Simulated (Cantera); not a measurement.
An isothermal, constant-pressure homogeneous reactor starts with C2H6 : O2 : N2 = 0.0032 : 0.0066 : 1 (molar parts), at 1223 K and 1000000 Pa. Integrator tolerance rtol = 1e-08.

Model: GRI-Mech 3.0 (53 species, 325 reactions), integrated in Cantera.

Task: What does this change do: C2H6 0.0032 to 0.011 parts?

Result: 
| quantity | before | after |
|---|---|---|
| x(C2H6) at 60.0 s | 5.33e-8 (gas-phase equilibrium <1e-12) | 1.37e-5 (gas-phase equilibrium 1.58e-6) |
| x(O2) at 60.0 s | <1e-12 (gas-phase equilibrium <1e-12) | <1e-12 (gas-phase equilibrium <1e-12) |
| x(CH4) at 60.0 s | 0.000342 (gas-phase equilibrium 3.12e-9) | 0.00665 (gas-phase equilibrium 0.00578) |
| x(OH) at 60.0 s | 8.76e-11 (gas-phase equilibrium 5.27e-11) | 6.66e-11 (gas-phase equilibrium <1e-12) |
| x(C2H) at 60.0 s | <1e-12 (gas-phase equilibrium <1e-12) | <1e-12 (gas-phase equilibrium <1e-12) |
| x(CH2) at 60.0 s | <1e-12 (gas-phase equilibrium <1e-12) | <1e-12 (gas-phase equilibrium <1e-12) |
GRI-Mech 3.0 stops at C3 and has no aromatics, soot or wall deposition, so with more carbon than oxygen in the feed, carbon stays in small species such as C2H2 where larger ones or solid carbon would form.
